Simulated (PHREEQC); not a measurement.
Part of a PHREEQC output (ion-association model, phreeqc.dat) (species under 1e-09 mol/kgw left out):

```
Initial solution 1.

-----------------------------Solution composition------------------------------

	Elements           Molality       Moles

	C(4)              3.282e-04   3.282e-04  Equilibrium with CO2(g)
	Cl                4.800e-02   4.800e-02
	Mn(2)             5.100e-02   5.100e-02
	S(6)              5.100e-02   5.100e-02

----------------------------Description of solution----------------------------

                                       pH  =   1.625      Charge balance
                                       pe  =   4.000
    Specific Conductance (µS/cm,  25°C)  = 16203
                        Density (g/cm³)  =   1.00490
                               Volume (L)  =   1.00454
                        Activity of water  =   0.997
                 Ionic strength (mol/kgw)  =   1.576e-01
                       Mass of water (kg)  =   1.000e+00
                 Total alkalinity (eq/kg)  =  -4.800e-02
                       Total CO2 (mol/kg)  =   3.282e-04
                       Temperature (°C)  =  25.00
                  Electrical balance (eq)  =   2.046e-11
 Percent error, 100*(Cat-|An|)/(Cat+|An|)  =   0.00
                               Iterations  =  12
                                  Total H  = 1.110604e+02
                                  Total O  = 5.571087e+01

----------------------------Distribution of species----------------------------

                                               Log       Log       Log    mole V
   Species          Molality    Activity  Molality  Activity     Gamma  cm³/mol

   H+              2.936e-02   2.369e-02    -1.532    -1.625    -0.093      0.00
   H2O             5.551e+01   9.972e-01     1.744    -0.001     0.000     18.07
C(4)          3.282e-04
   CO2             3.281e-04   3.403e-04    -3.484    -3.468     0.016     34.43
   MnHCO3+         9.409e-09   7.096e-09    -8.026    -8.149    -0.123     (0)
   HCO3-           8.374e-09   6.370e-09    -8.077    -8.196    -0.119     25.39
   (CO2)2          2.049e-09   2.125e-09    -8.688    -8.673     0.016     68.87
Cl            4.800e-02
   Cl-             4.569e-02   3.350e-02    -1.340    -1.475    -0.135     18.41
   MnCl+           2.262e-03   1.706e-03    -2.646    -2.768    -0.123     -2.89
   MnCl2           2.406e-05   2.495e-05    -4.619    -4.603     0.016     85.89
   MnCl3-          3.052e-07   2.302e-07    -6.515    -6.638    -0.123     44.09
Mn(2)         5.100e-02
   Mn+2            3.558e-02   1.250e-02    -1.449    -1.903    -0.454    -17.76
   MnSO4           1.313e-02   1.362e-02    -1.882    -1.866     0.016     22.54
   MnCl+           2.262e-03   1.706e-03    -2.646    -2.768    -0.123     -2.89
   MnCl2           2.406e-05   2.495e-05    -4.619    -4.603     0.016     85.89
   MnCl3-          3.052e-07   2.302e-07    -6.515    -6.638    -0.123     44.09
   MnHCO3+         9.409e-09   7.096e-09    -8.026    -8.149    -0.123     (0)
S(6)          5.100e-02
   SO4-2           1.922e-02   6.128e-03    -1.716    -2.213    -0.497     15.89
   HSO4-           1.864e-02   1.411e-02    -1.730    -1.850    -0.121     40.61
   MnSO4           1.313e-02   1.362e-02    -1.882    -1.866     0.016     22.54

------------------------------Saturation indices-------------------------------

  Phase               SI** log IAP   log K(298 K,   1 atm)

  CO2(g)           -2.00     -3.47   -1.47  CO2	 Pressure   0.0 atm, phi 1.000
  H2(g)           -11.30    -14.40   -3.10  H2
  H2O(g)           -1.50     -0.00    1.50  H2O
  Hausmannite     -45.74     15.29   61.03  Mn3O4
  Manganite       -18.37      6.97   25.34  MnOOH
  O2(g)           -60.69    -63.58   -2.89  O2
  Pyrochroite     -13.85      1.35   15.20  Mn(OH)2
  Pyrolusite      -28.79     12.59   41.38  MnO2:H2O
  Rhodochrosite    -7.67    -18.80  -11.13  MnCO3

**For a gas, SI = log10(fugacity). Fugacity = pressure * phi / 1 atm.
  For ideal gases, phi = 1.
```

Q: What share of the Cl does its main species hold, and what mean charge does dissolved Cl carry?

A: Cl- holds 95 % of the Cl; over all its species the charge per Cl is -0.90.

This is a speciation only: nothing precipitates in the calculation. Rows of some solids may be left out of the saturation table. The pe isn't typed and stays at its default of 4, so the indices of metals, sulfur and redox gases mean little.
